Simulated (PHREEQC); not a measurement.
Part of a PHREEQC output (ion-association model, wateq4f.dat) (species under 1e-09 mol/kgw left out):

```
Initial solution 1.

-----------------------------Solution composition------------------------------

	Elements           Molality       Moles

	As(5)             6.100e-05   6.100e-05
	F                 1.306e-02   1.306e-02
	N(5)              3.600e-04   3.600e-04
	Si                5.100e-04   5.100e-04

----------------------------Description of solution----------------------------

                                       pH  =   2.542      Charge balance
                                       pe  =   4.000
                        Activity of water  =   1.000
                 Ionic strength (mol/kgw)  =   3.562e-03
                       Mass of water (kg)  =   1.000e+00
                 Total alkalinity (eq/kg)  =  -1.348e-02
                       Temperature (°C)  =  38.00
                  Electrical balance (eq)  =  -5.905e-15
 Percent error, 100*(Cat-|An|)/(Cat+|An|)  =  -0.00
                               Iterations  =  14
                                  Total H  = 1.110240e+02
                                  Total O  = 5.550755e+01

----------------------------Distribution of species----------------------------

                                               Log       Log       Log    mole V
   Species          Molality    Activity  Molality  Activity     Gamma  cm³/mol

   H+              3.053e-03   2.872e-03    -2.515    -2.542    -0.026      0.00
   H2O             5.551e+01   9.998e-01     1.744    -0.000     0.000     18.14
As(5)         6.100e-05
   H2AsO4-         3.804e-05   3.559e-05    -4.420    -4.449    -0.029     (0)
   H3AsO4          2.296e-05   2.298e-05    -4.639    -4.639     0.000     (0)
   HAsO4-2         1.181e-09   9.051e-10    -8.928    -9.043    -0.115     (0)
F             1.306e-02
   HF              8.104e-03   8.111e-03    -2.091    -2.091     0.000     (0)
   F-              1.584e-03   1.481e-03    -2.800    -2.829    -0.029     (0)
   SiF6-2          5.089e-04   3.919e-04    -3.293    -3.407    -0.113     (0)
   H2F2            1.060e-04   1.061e-04    -3.975    -3.974     0.000     (0)
   HF2-            5.343e-05   4.996e-05    -4.272    -4.301    -0.029     (0)
N(5)          3.600e-04
   NO3-            3.600e-04   3.364e-04    -3.444    -3.473    -0.029     (0)
Si            5.100e-04
   SiF6-2          5.089e-04   3.919e-04    -3.293    -3.407    -0.113     (0)
   H4SiO4          1.133e-06   1.134e-06    -5.946    -5.946     0.000     (0)

------------------------------Saturation indices-------------------------------

  Phase               SI** log IAP   log K(311 K,   1 atm)

  As2O5(cr)       -17.27     -9.28    8.00  As2O5
  Chalcedony       -2.54     -5.95   -3.41  SiO2
  Cristobalite     -2.53     -5.95   -3.42  SiO2
  H2(g)           -13.08    -16.29   -3.20  H2
  H2O(g)           -1.19     -0.00    1.19  H2O
  O2(g)           -52.81    -55.79   -2.97  O2
  Quartz           -2.15     -5.95   -3.80  SiO2
  Silicagel        -3.06     -5.95   -2.88  SiO2
  SiO2(a)          -3.34     -5.95   -2.61  SiO2

**For a gas, SI = log10(fugacity). Fugacity = pressure * phi / 1 atm.
  For ideal gases, phi = 1.
```

What share of the F does its main species hold, and what mean charge does dissolved F carry?

HF holds 62 % of the F; over all its species the charge per F is -0.20.

Precipitation was switched off in this run. Constants without temperature data keep their 25 °C values here. SiF6-2 is the database's only silicon fluoride. Rows of some solids may be left out of the saturation table. The pe isn't typed and stays at its default of 4, so the indices of metals, sulfur and redox gases mean little. Solids whose constants lack an enthalpy keep their 25 °C log K in the table.
